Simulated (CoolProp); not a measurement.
A single-stage vapour-compression cycle with the fluid: evaporating at 258.15 K (dew point), condensing at 327.15 K (bubble point), superheat 8 K, subcooling 0 K, compressor efficiency 0.7, no pressure losses. The same conditions are run with several fluids, on thermodynamics alone (safety and materials aside).

Computed with CoolProp (reference Helmholtz-energy equation of state of each fluid (R22: Kamei 1995; R407C: Lemmon 2003; R404A: Lemmon 2003; 1-butene: Lemmon 2005; n-perfluorobutane: Gao 2022; R236EA: Rui 2013)). Blends and air are pseudo-pure fits.

```
fluid              cooling COP  pressure ratio  discharge temperature (K)  refrigerating effect (kJ/kg)  volumetric capacity (kJ/m³)
-----------------  -----------  --------------  -------------------------  ----------------------------  ---------------------------
R22                       1.80            7.18                      392.9                           136                          ___
R407C                      ___            9.22                        ___                           ___                         1370
R404A                     1.39             ___                      355.6                          80.2                         1410
1-butene                  1.92             ___                      358.8                           253                          472
n-perfluorobutane         1.05            10.6                      327.1                          29.6                          191
R236EA                    1.74            13.0                      338.5                          95.3                          262
```

Question: What belongs in the gaps?

Answer: 
- R22, volumetric capacity (kJ/m³): 1680
- R407C, cooling COP: 1.51
- R407C, discharge temperature (K): 381.5
- R407C, refrigerating effect (kJ/kg): 125
- R404A, pressure ratio: 7.00
- 1-butene, pressure ratio: 9.24

The compression ends wet for: n-perfluorobutane.
